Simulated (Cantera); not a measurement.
# Dilute partial oxidation

An isothermal, constant-pressure homogeneous reactor starts with 0.546 % C2H4, 0.208 % O2, 99.2 % N2, at 1250 K and 1000000 Pa.

Cantera simulation using GRI-Mech 3.0 (53 species, 325 reactions); the numbers are that mechanism's predictions, not measurements. GRI-Mech 3.0 was tuned for natural gas; its chemistry of ethylene as a main component is partial and can be far from experiment. GRI-Mech 3.0 stops at C3 and has no aromatics, soot or wall deposition, so with more carbon than oxygen in the feed, carbon stays in small species such as C2H2 where larger ones or solid carbon would form.

```json
[
 {"t (s)": "0.000500", "x C2H4": "0.00453", "x O2": "0.00147", "x OH": "5.73e-7", "x CH2O": "0.000103", "x H": "3.39e-6", "x HCN": "4.15e-9"},
 {"t (s)": "0.000942", "x C2H4": "0.00390", "x O2": "0.000986", "x OH": "2.48e-7", "x CH2O": "8.80e-5", "x H": "1.97e-6", "x HCN": "8.39e-9"},
 {"t (s)": "0.00177", "x C2H4": "0.00343", "x O2": "0.000620", "x OH": "9.69e-8", "x CH2O": "6.02e-5", "x H": "1.14e-6", "x HCN": "1.16e-8"},
 {"t (s)": "0.00334", "x C2H4": "0.00306", "x O2": "0.000365", "x OH": "3.50e-8", "x CH2O": "3.70e-5", "x H": "6.72e-7", "x HCN": "1.39e-8"},
 {"t (s)": "0.00630", "x C2H4": "0.00275", "x O2": "0.000202", "x OH": "1.17e-8", "x CH2O": "2.06e-5", "x H": "4.07e-7", "x HCN": "1.53e-8"},
 {"t (s)": "0.0119", "x C2H4": "0.00247", "x O2": "0.000104", "x OH": "3.77e-9", "x CH2O": "1.03e-5", "x H": "2.56e-7", "x HCN": "1.62e-8"},
 {"t (s)": "0.0224", "x C2H4": "0.00220", "x O2": "4.99e-5", "x OH": "1.26e-9", "x CH2O": "4.67e-6", "x H": "1.66e-7", "x HCN": "1.68e-8"},
 {"t (s)": "0.0421", "x C2H4": "0.00193", "x O2": "2.18e-5", "x OH": "4.82e-10", "x CH2O": "1.90e-6", "x H": "1.09e-7", "x HCN": "1.71e-8"},
 {"t (s)": "0.0794", "x C2H4": "0.00166", "x O2": "8.56e-6", "x OH": "2.25e-10", "x CH2O": "7.09e-7", "x H": "7.13e-8", "x HCN": "1.72e-8"},
 {"t (s)": "0.150", "x C2H4": "0.00140", "x O2": "2.97e-6", "x OH": "1.22e-10", "x CH2O": "2.41e-7", "x H": "4.58e-8", "x HCN": "1.73e-8"},
 {"t (s)": "0.282", "x C2H4": "0.00117", "x O2": "8.64e-7", "x OH": "7.49e-11", "x CH2O": "6.92e-8", "x H": "3.06e-8", "x HCN": "1.73e-8"},
 {"t (s)": "0.531", "x C2H4": "0.000970", "x O2": "1.74e-7", "x OH": "5.51e-11", "x CH2O": "1.37e-8", "x H": "2.34e-8", "x HCN": "1.73e-8"},
 {"t (s)": "1.00", "x C2H4": "0.000799", "x O2": "1.49e-8", "x OH": "4.78e-11", "x CH2O": "1.63e-9", "x H": "2.07e-8", "x HCN": "1.73e-8"}
]
```
x: mole fraction; the columns are a selection and need not sum to one.

Equilibrium at this temperature and pressure: C2H4 5.67e-5, O2 <1e-12, OH <1e-12, CH2O 1.11e-10, H 1.15e-8, HCN 0.00502 (gas phase only).
